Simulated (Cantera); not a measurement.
Feed: 1 mol AlN, 15 mol Cl₂, 1.7 mol H₂, a varied amount of O₂, at 0.133 bar.

Equilibrium computed with Cantera from the NASA thermochemical tables; the gas is ideal and each condensed phase is pure. Candidate condensed phases: Al, AlCl₃, AlN, Al₂O₃, H₂O, NH₄Cl; 45 gas species. The tables' values for AlCl₂ are old estimates. Condensed phases not in the tables: AlOCl. The numbers say what is thermodynamically allowed, not how fast it happens.

Problem. What condenses at these points (T in K, n(O₂) in mol): (1623, 0.8); (1323, 0.27); (1023, 0.17); (923, 0.27); (1823, 0.33)?

Solution. 
```json
[
 {"T (K)": "1623", "n(O₂) in mol": "0.8", "condensed phases": "Al₂O₃", "Al condensed (%)": "57.1"},
 {"T (K)": "1323", "n(O₂) in mol": "0.27", "condensed phases": "Al₂O₃", "Al condensed (%)": "35.8"},
 {"T (K)": "1023", "n(O₂) in mol": "0.17", "condensed phases": "Al₂O₃", "Al condensed (%)": "22.7"},
 {"T (K)": "923", "n(O₂) in mol": "0.27", "condensed phases": "Al₂O₃", "Al condensed (%)": "36.0"},
 {"T (K)": "1823", "n(O₂) in mol": "0.33", "condensed phases": "gas only", "Al condensed (%)": "0.0"}
]
```
